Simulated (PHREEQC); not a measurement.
Part of a PHREEQC output (ion-association model, phreeqc.dat) (species under 1e-09 mol/kgw left out):

```
Initial solution 1.

-----------------------------Solution composition------------------------------

	Elements           Molality       Moles

	C(4)              3.445e-06   3.445e-06  Equilibrium with CO2(g)
	F                 4.203e-01   4.203e-01
	N(-3)             2.100e-01   2.100e-01
	Si                5.200e-05   5.200e-05

----------------------------Description of solution----------------------------

                                       pH  =   3.547      Charge balance
                                       pe  =   4.000
    Specific Conductance (µS/cm,  90°C)  = 49883
                        Density (g/cm³)  =   0.97027
                               Volume (L)  =   1.04299
                        Activity of water  =   0.991
                 Ionic strength (mol/kgw)  =   2.104e-01
                       Mass of water (kg)  =   1.000e+00
                 Total alkalinity (eq/kg)  =  -2.103e-01
                       Total CO2 (mol/kg)  =   3.445e-06
                       Temperature (°C)  =  90.00
                  Electrical balance (eq)  =  -1.048e-16
 Percent error, 100*(Cat-|An|)/(Cat+|An|)  =  -0.00
                               Iterations  =  20
                                  Total H  = 1.120625e+02
                                  Total O  = 5.550622e+01

----------------------------Distribution of species----------------------------

                                               Log       Log       Log    mole V
   Species          Molality    Activity  Molality  Activity     Gamma  cm³/mol

   H+              3.667e-04   2.836e-04    -3.436    -3.547    -0.112      0.00
   OH-             2.051e-09   1.375e-09    -8.688    -8.862    -0.174     -4.21
   H2O             5.551e+01   9.906e-01     1.744    -0.004     0.000     18.66
C(4)          3.445e-06
   CO2             3.438e-06   3.608e-06    -5.464    -5.443     0.021     38.10
   HCO3-           7.382e-09   5.278e-09    -8.132    -8.277    -0.146     26.26
F             4.203e-01
   F-              1.355e-01   9.087e-02    -0.868    -1.042    -0.174     -2.53
   HF              1.350e-01   1.417e-01    -0.870    -0.849     0.021     14.03
   HF2-            7.473e-02   5.326e-02    -1.127    -1.274    -0.147     22.71
   SiF6-2          5.200e-05   1.297e-05    -4.284    -4.887    -0.603     44.20
N(-3)         2.100e-01
   NH4+            2.100e-01   1.346e-01    -0.678    -0.871    -0.193     18.11
   NH3             1.081e-05   1.135e-05    -4.966    -4.945     0.021     23.97
Si            5.200e-05
   SiF6-2          5.200e-05   1.297e-05    -4.284    -4.887    -0.603     44.20

------------------------------Saturation indices-------------------------------

  Phase               SI** log IAP   log K(363 K,   1 atm)

  Chalcedony       -9.57    -12.50   -2.93  SiO2
  CO2(g)           -3.50     -5.44   -1.94  CO2	 Pressure   0.0 atm, phi 1.000
  H2(g)           -15.36    -18.48   -3.12  H2
  H2O(g)           -0.17     -0.00    0.16  H2O
  NH3(g)           -5.67     -4.94    0.73  NH3
  O2(g)           -35.10    -38.21   -3.11  O2
  Quartz           -9.31    -12.50   -3.19  SiO2
  SiO2(a)         -10.23    -12.50   -2.27  SiO2

**For a gas, SI = log10(fugacity). Fugacity = pressure * phi / 1 atm.
  For ideal gases, phi = 1.
```

Problem. What share of the F does its main species hold, and what mean charge does dissolved F carry?

Solution. HF2- holds 36 % of the F; over all its species the charge per F is -0.50.

No solid was allowed to form. Complexes and solids missing from the database can't appear. Away from 25 °C the constants follow the database's enthalpies or fits; those with neither stay at their 25 °C values. SiF6-2 is the database's only silicon fluoride. Rows of some solids may be left out of the saturation table. The pe isn't typed and stays at its default of 4, so the indices of metals, sulfur and redox gases mean little. The printed conductance leaves out ions that have no diffusion coefficient in the database. Solids whose constants lack an enthalpy keep their 25 °C log K in the table.
